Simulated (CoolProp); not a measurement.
The fluid at 293.15 K and 0.00554 MPa expands adiabatically to 0.000495 MPa with isentropic efficiency 0.7. The same conditions are run with several fluids, on thermodynamics alone (safety and materials aside).

The numbers come from the reference Helmholtz-energy equation of state of each fluid (the fluoroketone C6F12O (FK-5-1-12): McLinden 2015; R115: Lemmon 2016; isopentane: Lemmon 2006; fluoroethane (R161): Wu 2012) in CoolProp.

Rank the fluoroketone C6F12O (FK-5-1-12), R115, isopentane, fluoroethane (R161) by work (kJ/kg), highest first.

fluoroethane (R161) (71.6), isopentane (52.2), R115 (24.3), the fluoroketone C6F12O (FK-5-1-12) (12.5)

```tsv
fluid	final temperature (K)	final density (kg/m³)
the fluoroketone C6F12O (FK-5-1-12)	278.3	0.0677
R115	257.5	0.0357
isopentane	259.2	0.0166
fluoroethane (R161)	229.8	0.0125
```
